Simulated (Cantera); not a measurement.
A perfectly stirred reactor is fed with C2H6 : O2 : N2 = 0.0033 : 0.0054 : 1 (molar parts), at 9000 Torr; it is held at 1275 K, and followed from long to short residence time.

Model: GRI-Mech 3.0 (53 species, 325 reactions), integrated in Cantera. The pressure lies above the range GRI-Mech 3.0 was tuned for (to about 10 atm).

Question: What does this change do: O2 0.0054 to 0.00083 parts?

Answer: 
| quantity | before | after |
|---|---|---|
| x(C2H6) at τ = 2.00 s | 1.69e-5 | 2.84e-5 |
| x(O2) at τ = 2.00 s | 0.000119 | 2.04e-5 |
| x(HCO) at τ = 2.00 s | 8.21e-11 | 1.81e-11 |
| x(NO) at τ = 2.00 s | 3.68e-10 | 5.68e-11 |
| x(CH3) at τ = 2.00 s | 7.02e-7 | 5.37e-7 |
| x(C2H6) at τ = 77.0 ms | 7.85e-5 | 0.000177 |
| x(O2) at τ = 77.0 ms | 0.000511 | 9.97e-5 |
| x(HCO) at τ = 77.0 ms | 1.45e-9 | 3.09e-10 |
| x(NO) at τ = 77.0 ms | 1.91e-9 | 4.25e-10 |
| x(CH3) at τ = 77.0 ms | 2.40e-6 | 1.49e-6 |
GRI-Mech 3.0 stops at C3 and has no aromatics, soot or wall deposition, so with more carbon than oxygen in the feed, carbon stays in small species such as C2H2 where larger ones or solid carbon would form.
